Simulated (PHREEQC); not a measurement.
# City or well water

Synthetic water in mg/L, 25 °C, pH 7.32, pe 1.4: Na 163; K 77.6; Ca 5.08; Mg 3.87; Cl 155; S(6) as SO4 164; Alkalinity as HCO3 116; Li 1.9; Ba 11.

Valence states are taken as typed.

All values are PHREEQC results (ion-association model, phreeqc.dat), not measurements.

Precipitation was switched off in this run.

Task: Estimate the specific conductance, charge-balance error.

Result: specific conductance 1110 µS/cm; charge-balance error 2.0 %.

Task: In which forms is Ca present?

Result: Ca+2 88 %, CaSO4 11 %, CaHCO3+ 1.4 % of the Ca.

Examples of supersaturated solids here: Barite. Others may be too.
